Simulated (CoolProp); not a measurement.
A single-stage vapour-compression cycle with the fluid: evaporating at 218.15 K (dew point), condensing at 251.15 K (bubble point), superheat 10 K, subcooling 2 K, compressor efficiency 0.8, no pressure losses. The same conditions are run with several fluids, on thermodynamics alone (safety and materials aside).

Values from CoolProp's reference Helmholtz-energy equation of state of each fluid (R1234ze(E): Thol 2016; chlorine: Thol 2021; CH3F (R41): Lemmon 2006; R227EA: Lemmon 2016; isobutane: Bücker 2006; hydrogen sulfide: Lemmon 2006).

```csv
fluid,cooling COP,pressure ratio,discharge temperature (K),refrigerating effect (kJ/kg),volumetric capacity (kJ/m³)
R1234ze(E),4.73,5.75,278.4,184,172
chlorine,4.46,4.60,358.5,274,375
CH3F (R41),4.38,3.39,317.0,397,2420
R227EA,4.68,5.95,266.4,122,146
isobutane,4.77,5.29,279.5,349,136
hydrogen sulfide,4.48,3.87,339.8,488,1180
```
